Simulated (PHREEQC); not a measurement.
0.32 g of hydrous ferric oxide (600 m²/g; 0.2 weak and 0.005 strong sites per Fe, Dzombak-Morel constants, diffuse double layer) in 1 kg of water with 0.01 mol/kgw of an inert sodium salt and 0.00073 mol/kgw NaH2PO4, 3.2e-05 mol/kgw PbCl2 and 2.8e-05 mol/kgw Na2SO4, at 25 °C; the pH is set by adding NaOH or the inert anion's acid. O2 is buffered at 0.21 atm. CO2 from the air is kept out. No solid was allowed to form.

Equilibrium calculation in PHREEQC: ion-association model, wateq4f.dat.

```json
[
 {"pH": "4", "P sorbed (%)": "90.7", "Pb sorbed (%)": "41.3", "S sorbed (%)": "0.4", "surface charge σ (C/m²)": "0.013"},
 {"pH": "4.5", "P sorbed (%)": "88.1", "Pb sorbed (%)": "53.9", "S sorbed (%)": "0.2", "surface charge σ (C/m²)": "0.008"},
 {"pH": "5", "P sorbed (%)": "84.4", "Pb sorbed (%)": "58.6", "S sorbed (%)": "0.1", "surface charge σ (C/m²)": "0.004"},
 {"pH": "6", "P sorbed (%)": "73.9", "Pb sorbed (%)": "96.2", "S sorbed (%)": "0.0", "surface charge σ (C/m²)": "-0.005"},
 {"pH": "6.5", "P sorbed (%)": "67.5", "Pb sorbed (%)": "99.7", "S sorbed (%)": "0.0", "surface charge σ (C/m²)": "-0.009"},
 {"pH": "7", "P sorbed (%)": "60.4", "Pb sorbed (%)": "100.0", "S sorbed (%)": "0.0", "surface charge σ (C/m²)": "-0.013"},
 {"pH": "7.5", "P sorbed (%)": "52.7", "Pb sorbed (%)": "100.0", "S sorbed (%)": "0.0", "surface charge σ (C/m²)": "-0.017"},
 {"pH": "8.5", "P sorbed (%)": "32.4", "Pb sorbed (%)": "100.0", "S sorbed (%)": "0.0", "surface charge σ (C/m²)": "-0.023"},
 {"pH": "9", "P sorbed (%)": "20.4", "Pb sorbed (%)": "100.0", "S sorbed (%)": "0.0", "surface charge σ (C/m²)": "-0.028"},
 {"pH": "9.5", "P sorbed (%)": "10.4", "Pb sorbed (%)": "100.0", "S sorbed (%)": "0.0", "surface charge σ (C/m²)": "-0.034"},
 {"pH": "10", "P sorbed (%)": "3.7", "Pb sorbed (%)": "100.0", "S sorbed (%)": "0.0", "surface charge σ (C/m²)": "-0.045"},
 {"pH": "11", "P sorbed (%)": "0.1", "Pb sorbed (%)": "100.0", "S sorbed (%)": "0.0", "surface charge σ (C/m²)": "-0.099"},
 {"pH": "11.5", "P sorbed (%)": "0.0", "Pb sorbed (%)": "100.0", "S sorbed (%)": "0.0", "surface charge σ (C/m²)": "-0.149"},
 {"pH": "12", "P sorbed (%)": "0.0", "Pb sorbed (%)": "99.9", "S sorbed (%)": "0.0", "surface charge σ (C/m²)": "-0.221"}
]
```

Along this series the solution becomes supersaturated in solids that the run did not let form, among them Clpyromorphite, Hxypyromorphite. Complexes and solids missing from the database can't appear. H3PO4, which wateq4f.dat lacks, is added to it with the constant of phreeqc.dat. The database has no phosphate complexes of Pb.
